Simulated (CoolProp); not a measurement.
A single-stage vapour-compression cycle with the fluid: evaporating at 239.15 K (dew point), condensing at 309.15 K (bubble point), superheat 5 K, subcooling 8 K, compressor efficiency 0.6, no pressure losses. The same conditions are run with several fluids, on thermodynamics alone (safety and materials aside).

Values from CoolProp's reference Helmholtz-energy equation of state of each fluid (R404A: Lemmon 2003; R143a: Lemmon and Jacobsen 2000; R227EA: Lemmon 2016; fluoroethane (R161): Wu 2012; R1234yf: Lemmon 2022). Blends and air are pseudo-pure fits.

Problem. Rank R404A, R143a, R227EA, fluoroethane (R161), R1234yf by cooling COP, highest first.

Solution. fluoroethane (R161) (1.59), R1234yf (1.47), R143a (1.45), R404A (1.40), R227EA (1.39)

```json
[
 {"fluid": "R404A", "pressure ratio": "9.72", "discharge temperature (K)": "351.1", "refrigerating effect (kJ/kg)": "110", "volumetric capacity (kJ/m³)": "967"},
 {"fluid": "R143a", "pressure ratio": "9.12", "discharge temperature (K)": "355.4", "refrigerating effect (kJ/kg)": "129", "volumetric capacity (kJ/m³)": "1040"},
 {"fluid": "R227EA", "pressure ratio": "14.2", "discharge temperature (K)": "322.2", "refrigerating effect (kJ/kg)": "73.7", "volumetric capacity (kJ/m³)": "280"},
 {"fluid": "fluoroethane (R161)", "pressure ratio": "10.4", "discharge temperature (K)": "395.6", "refrigerating effect (kJ/kg)": "295", "volumetric capacity (kJ/m³)": "861"},
 {"fluid": "R1234yf", "pressure ratio": "11.1", "discharge temperature (K)": "338.6", "refrigerating effect (kJ/kg)": "107", "volumetric capacity (kJ/m³)": "515"}
]
```
